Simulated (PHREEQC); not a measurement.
Part of a PHREEQC output (ion-association model, wateq4f.dat) (species under 1e-09 mol/kgw left out):

```
Initial solution 1.

-----------------------------Solution composition------------------------------

	Elements           Molality       Moles

	As(5)             6.100e-03   6.100e-03
	K                 1.500e-01   1.500e-01
	P                 1.160e-01   1.160e-01

----------------------------Description of solution----------------------------

                                       pH  =   6.275      Charge balance
                                       pe  =   4.000
                        Activity of water  =   0.995
                 Ionic strength (mol/kgw)  =   1.737e-01
                       Mass of water (kg)  =   1.000e+00
                 Total alkalinity (eq/kg)  =   2.790e-02
                       Temperature (°C)  =  20.00
                  Electrical balance (eq)  =  -3.903e-13
 Percent error, 100*(Cat-|An|)/(Cat+|An|)  =  -0.00
                               Iterations  =   7
                                  Total H  = 1.112287e+02
                                  Total O  = 5.599462e+01

----------------------------Distribution of species----------------------------

                                               Log       Log       Log    mole V
   Species          Molality    Activity  Molality  Activity     Gamma  cm³/mol

   H+              6.599e-07   5.308e-07    -6.181    -6.275    -0.095      0.00
   OH-             1.768e-08   1.273e-08    -7.753    -7.895    -0.143     (0)
   H2O             5.551e+01   9.954e-01     1.744    -0.002     0.000     18.05
As(5)         6.100e-03
   H2AsO4-         4.703e-03   3.548e-03    -2.328    -2.450    -0.122     (0)
   HAsO4-2         1.397e-03   4.523e-04    -2.855    -3.345    -0.490     (0)
   H3AsO4          3.439e-07   3.579e-07    -6.464    -6.446     0.017     (0)
   AsO4-3          2.127e-08   1.683e-09    -7.672    -8.774    -1.102     (0)
K             1.500e-01
   K+              1.479e-01   1.071e-01    -0.830    -0.970    -0.140     (0)
   KHPO4-          2.125e-03   1.607e-03    -2.673    -2.794    -0.121     (0)
P             1.160e-01
   H2PO4-          8.949e-02   6.768e-02    -1.048    -1.170    -0.121     (0)
   HPO4-2          2.438e-02   7.694e-03    -1.613    -2.114    -0.501     (0)
   KHPO4-          2.125e-03   1.607e-03    -2.673    -2.794    -0.121     (0)
   H3PO4           4.783e-06   4.978e-06    -5.320    -5.303     0.017     (0)
   PO4-3           7.911e-08   5.903e-09    -7.102    -8.229    -1.127     (0)

------------------------------Saturation indices-------------------------------

  Phase               SI** log IAP   log K(293 K,   1 atm)

  As2O5(cr)       -21.21    -12.89    8.32  As2O5
  H2(g)           -20.55    -23.68   -3.13  H2
  H2O(g)           -1.64     -0.00    1.64  H2O
  O2(g)           -43.81    -46.67   -2.85  O2

**For a gas, SI = log10(fugacity). Fugacity = pressure * phi / 1 atm.
  For ideal gases, phi = 1.
```

Problem. What share of the As does its main species hold, and what mean charge does dissolved As carry?

Solution. H2AsO4- holds 77 % of the As; over all its species the charge per As is -1.23.

This is a speciation only: nothing precipitates in the calculation. H3PO4, which wateq4f.dat lacks, is added to it with the constant of phreeqc.dat. Rows of some solids may be left out of the saturation table. The pe isn't typed and stays at its default of 4, so the indices of metals, sulfur and redox gases mean little.
